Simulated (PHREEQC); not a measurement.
PHREEQC input (ion-association model, phreeqc.dat):

```
SOLUTION 1
  temp 25
  units mol/kgw
  pH 7 charge
  S(-2) 0.067
  N(-3) 0.067
  Na 0.00041
  Cl 0.023
  Fe(2) 0.0115
END
```

Output (species under 1e-08 mol/kgw left out):

```
Initial solution 1.

-----------------------------Solution composition------------------------------

	Elements           Molality       Moles

	Cl                2.300e-02   2.300e-02
	Fe(2)             1.150e-02   1.150e-02
	N(-3)             6.700e-02   6.700e-02
	Na                4.100e-04   4.100e-04
	S(-2)             6.700e-02   6.700e-02

----------------------------Description of solution----------------------------

                                       pH  =   7.985      Charge balance
                                       pe  =   4.000
    Specific Conductance (µS/cm,  25°C)  = 7443
                        Density (g/cm³)  =   0.99951
                               Volume (L)  =   1.00538
                        Activity of water  =   0.998
                 Ionic strength (mol/kgw)  =   6.469e-02
                       Mass of water (kg)  =   1.000e+00
                 Total alkalinity (eq/kg)  =   6.741e-02
                       Temperature (°C)  =  25.00
                  Electrical balance (eq)  =  -2.265e-16
 Percent error, 100*(Cat-|An|)/(Cat+|An|)  =  -0.00
                               Iterations  =   8
                                  Total H  = 1.113470e+02
                                  Total O  = 5.550622e+01

----------------------------Distribution of species----------------------------

                                               Log       Log       Log    mole V
   Species          Molality    Activity  Molality  Activity     Gamma  cm³/mol

   OH-             1.229e-06   9.755e-07    -5.910    -6.011    -0.100     -3.83
   H+              1.228e-08   1.035e-08    -7.911    -7.985    -0.074      0.00
   H2O             5.551e+01   9.977e-01     1.744    -0.001     0.000     18.07
Cl            2.300e-02
   Cl-             2.300e-02   1.834e-02    -1.638    -1.737    -0.098     18.28
Fe(2)         1.150e-02
   Fe(HS)3-        8.977e-03   7.238e-03    -2.047    -2.140    -0.094     (0)
   Fe(HS)2         2.523e-03   2.561e-03    -2.598    -2.592     0.006     (0)
N(-3)         6.700e-02
   NH4+            6.428e-02   5.021e-02    -1.192    -1.299    -0.107     18.13
   NH3             2.723e-03   2.764e-03    -2.565    -2.559     0.006     24.42
Na            4.100e-04
   Na+             4.100e-04   3.322e-04    -3.387    -3.479    -0.091     -1.17
S(-2)         6.700e-02
   HS-             3.271e-02   2.596e-02    -1.485    -1.586    -0.100     20.81
   Fe(HS)3-        8.977e-03   7.238e-03    -2.047    -2.140    -0.094     (0)
   Fe(HS)2         2.523e-03   2.561e-03    -2.598    -2.592     0.006     (0)
   H2S             2.315e-03   2.350e-03    -2.635    -2.629     0.006     37.16
   S-2             7.034e-07   3.029e-07    -6.153    -6.519    -0.366     (0)

------------------------------Saturation indices-------------------------------

  Phase               SI** log IAP   log K(298 K,   1 atm)

  FeS(ppt)          1.94     -1.97   -3.92  FeS
  H2(g)           -24.02    -27.12   -3.10  H2
  H2O(g)           -1.50     -0.00    1.50  H2O
  H2S(g)           -1.58     -9.57   -7.99  H2S
  Halite           -6.79     -5.22    1.57  NaCl
  Mackinawite       2.68     -1.97   -4.65  FeS
  NH3(g)           -4.35     -2.56    1.80  NH3
  O2(g)           -35.25    -38.14   -2.89  O2
  Pyrite           30.91     12.43  -18.48  FeS2
  Sulfur           16.46     21.34    4.88  S

**For a gas, SI = log10(fugacity). Fugacity = pressure * phi / 1 atm.
  For ideal gases, phi = 1.
```

Precipitation was switched off in this run. Examples of supersaturated solids here: Mackinawite, FeS(ppt). Others may be too. Rows of some solids may be left out of the saturation table. The pe isn't typed and stays at its default of 4, so the indices of metals, sulfur and redox gases mean little. The printed conductance leaves out ions that have no diffusion coefficient in the database.
